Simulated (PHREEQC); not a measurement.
Make-up at 25 °C: 0.0056 mol/kgw CO2 and 0.00076 mol/kgw (NH4)2SiF6. Closed to the air; pH follows from the charge balance.

Computed with PHREEQC (ion-association model, wateq4f.dat).

Problem. Give the saturation index SI = log(IAP/K) of Chalcedony (SiO2), Quartz (SiO2), SiO2(a) (SiO2), before anything precipitates. Which could form?

Solution. Chalcedony +0.17; Quartz +0.60; SiO2(a) -0.67. Supersaturated: Chalcedony, Quartz. (pH 3.26.)

SiF6-2 is the database's only silicon fluoride.
